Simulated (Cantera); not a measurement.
Input: 1 mol CHF3, 0.12 mol HCl, 0.4 mol H2, held at 2848.15 K and 0.00133 bar.

Cantera equilibrium calculation (NASA polynomials, part measured and part estimated; ideal gas, pure solids and liquids). Candidate condensed phases: C, C6H6, C7H8, C8H18; 118 gas species. The numbers say what is thermodynamically allowed, not how fast it happens.

Base state: HF 0.501, F 0.330, H 0.0493, C3 0.0424, Cl 0.0341, CF 0.0273, C 0.00829, C2 0.00418 (mole fractions); condensed: C(graphite).

Problem. What changes in the equilibrium state with this change: HCl from 0.12 to 0.06 mol?

Solution. 
| species | before | after |
|---|---|---|
| HF | 0.501 | 0.499 |
| F | 0.330 | 0.349 |
| H | 0.0493 | 0.0464 |
| Cl | 0.0341 | 0.0175 |
| CF | 0.0273 | 0.0290 |
| C3 | 0.0424 | 0.0424 |
| HCl | 0.000349 | 0.000168 |
| H2 | 0.000347 | 0.000307 |
| C(graphite), mol | 0.386 | 0.394 |
